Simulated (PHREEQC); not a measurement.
Part of a PHREEQC output (ion-association model, phreeqc.dat) (species under 1e-09 mol/kgw left out):

```
Initial solution 1.

-----------------------------Solution composition------------------------------

	Elements           Molality       Moles

	Cl                7.000e-03   7.000e-03
	F                 1.380e-02   1.380e-02
	Si                2.300e-03   2.300e-03

----------------------------Description of solution----------------------------

                                       pH  =   2.142      Charge balance
                                       pe  =   4.000
    Specific Conductance (µS/cm,  83°C)  = 8061
                        Density (g/cm³)  =   0.97023
                               Volume (L)  =   1.03144
                        Activity of water  =   0.999
                 Ionic strength (mol/kgw)  =   8.176e-03
                       Mass of water (kg)  =   1.000e+00
                 Total alkalinity (eq/kg)  =  -2.080e-02
                       Temperature (°C)  =  83.00
                  Electrical balance (eq)  =  -2.679e-15
 Percent error, 100*(Cat-|An|)/(Cat+|An|)  =  -0.00
                               Iterations  =  15
                                  Total H  = 1.110404e+02
                                  Total O  = 5.551439e+01

----------------------------Distribution of species----------------------------

                                               Log       Log       Log    mole V
   Species          Molality    Activity  Molality  Activity     Gamma  cm³/mol

   H+              7.920e-03   7.210e-03    -2.101    -2.142    -0.041      0.00
   H2O             5.551e+01   9.995e-01     1.744    -0.000     0.000     18.58
Cl            7.000e-03
   Cl-             7.000e-03   6.287e-03    -2.155    -2.202    -0.047     17.30
F             1.380e-02
   HF              1.183e-02   1.186e-02    -1.927    -1.926     0.001     13.94
   F-              3.872e-04   3.475e-04    -3.412    -3.459    -0.047     -2.76
   SiF6-2          2.565e-04   1.693e-04    -3.591    -3.771    -0.180     42.08
   HF2-            1.947e-05   1.750e-05    -4.711    -4.757    -0.046     22.27
Si            2.300e-03
   H4SiO4          2.044e-03   2.047e-03    -2.690    -2.689     0.001     49.28
   SiF6-2          2.565e-04   1.693e-04    -3.591    -3.771    -0.180     42.08

------------------------------Saturation indices-------------------------------

  Phase               SI** log IAP   log K(356 K,   1 atm)

  Chalcedony        0.30     -2.69   -2.99  SiO2
  H2(g)           -12.52    -15.64   -3.13  H2
  H2O(g)           -0.28     -0.00    0.28  H2O
  O2(g)           -42.31    -45.42   -3.11  O2
  Quartz            0.58     -2.69   -3.27  SiO2
  SiO2(a)          -0.38     -2.69   -2.31  SiO2

**For a gas, SI = log10(fugacity). Fugacity = pressure * phi / 1 atm.
  For ideal gases, phi = 1.
```

What share of the F does its main species hold, and what mean charge does dissolved F carry?

HF holds 86 % of the F; over all its species the charge per F is -0.07.

No solid was allowed to form. The solution is supersaturated, for example in Quartz (slow to form), Chalcedony (slow to form), so a real one may precipitate; this is no full list. Away from 25 °C the constants follow the database's enthalpies or fits; those with neither stay at their 25 °C values. SiF6-2 is the database's only silicon fluoride. Rows of some solids may be left out of the saturation table. The pe isn't typed and stays at its default of 4, so the indices of metals, sulfur and redox gases mean little. The printed conductance leaves out ions that have no diffusion coefficient in the database. Solids whose constants lack an enthalpy keep their 25 °C log K in the table.
